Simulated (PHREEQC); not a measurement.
Make-up at 40 °C: 40 mmol/kgw CuSO4 and 0.61 mmol/kgw FeCl3. Closed to the air; pH follows from the charge balance.

Equilibrium calculation in PHREEQC: ion-association model, phreeqc.dat.

Q: Give the saturation index SI = log(IAP/K) of Hematite (Fe2O3), Goethite (FeOOH), before anything precipitates. Which could form?

A: Hematite +14.96; Goethite +6.44. Supersaturated: Hematite, Goethite. (pH 3.64.)

Away from 25 °C the constants follow the database's enthalpies or fits; those with neither stay at their 25 °C values.
